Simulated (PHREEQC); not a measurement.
Part of a PHREEQC output (ion-association model, wateq4f.dat) (species under 1e-09 mol/kgw left out):

```
Initial solution 1.

-----------------------------Solution composition------------------------------

	Elements           Molality       Moles

	Cs                3.900e-04   3.900e-04
	F                 1.604e-01   1.604e-01
	P                 3.600e-03   3.600e-03
	Si                5.100e-05   5.100e-05

----------------------------Description of solution----------------------------

                                       pH  =   1.989      Charge balance
                                       pe  =   4.000
                        Activity of water  =   0.998
                 Ionic strength (mol/kgw)  =   1.173e-02
                       Mass of water (kg)  =   1.000e+00
                 Total alkalinity (eq/kg)  =  -1.636e-01
                       Temperature (°C)  =  20.00
                  Electrical balance (eq)  =  -1.091e-17
 Percent error, 100*(Cat-|An|)/(Cat+|An|)  =  -0.00
                               Iterations  =  19
                                  Total H  = 1.111830e+02
                                  Total O  = 5.552062e+01

----------------------------Distribution of species----------------------------

                                               Log       Log       Log    mole V
   Species          Molality    Activity  Molality  Activity     Gamma  cm³/mol

   H+              1.128e-02   1.026e-02    -1.948    -1.989    -0.042      0.00
   H2O             5.551e+01   9.975e-01     1.744    -0.001     0.000     18.05
Cs            3.900e-04
   Cs+             3.900e-04   3.495e-04    -3.409    -3.457    -0.048     (0)
F             1.604e-01
   HF              9.324e-02   9.349e-02    -1.030    -1.029     0.001     (0)
   H2F2            2.715e-02   2.722e-02    -1.566    -1.565     0.001     (0)
   F-              7.433e-03   6.645e-03    -2.129    -2.178    -0.049     (0)
   HF2-            2.557e-03   2.286e-03    -2.592    -2.641    -0.049     (0)
   SiF6-2          5.100e-05   3.323e-05    -4.292    -4.478    -0.186     (0)
P             3.600e-03
   H3PO4           2.018e-03   2.023e-03    -2.695    -2.694     0.001     (0)
   H2PO4-          1.582e-03   1.423e-03    -2.801    -2.847    -0.046     (0)
   HPO4-2          1.285e-08   8.375e-09    -7.891    -8.077    -0.186     (0)
Si            5.100e-05
   SiF6-2          5.100e-05   3.323e-05    -4.292    -4.478    -0.186     (0)

------------------------------Saturation indices-------------------------------

  Phase               SI** log IAP   log K(293 K,   1 atm)

  Chalcedony      -10.23    -13.84   -3.61  SiO2
  Cristobalite    -10.19    -13.84   -3.66  SiO2
  H2(g)           -11.98    -15.11   -3.13  H2
  H2O(g)           -1.64     -0.00    1.64  H2O
  O2(g)           -60.96    -63.81   -2.85  O2
  Quartz           -9.79    -13.84   -4.06  SiO2
  Silicagel       -10.77    -13.84   -3.07  SiO2
  SiO2(a)         -11.09    -13.84   -2.75  SiO2

**For a gas, SI = log10(fugacity). Fugacity = pressure * phi / 1 atm.
  For ideal gases, phi = 1.
```

Question: What share of the P does its main species hold, and what mean charge does dissolved P carry?

Answer: H3PO4 holds 56 % of the P; over all its species the charge per P is -0.44.

This is a speciation only: nothing precipitates in the calculation. Species that the database lacks are ignored. wateq4f.dat counts part of the HF as a dimer, H2F2, which phreeqc.dat doesn't know; its constant is uncertain. H3PO4, which wateq4f.dat lacks, is added to it with the constant of phreeqc.dat. SiF6-2 is the database's only silicon fluoride. Rows of some solids may be left out of the saturation table. The pe isn't typed and stays at its default of 4, so the indices of metals, sulfur and redox gases mean little.
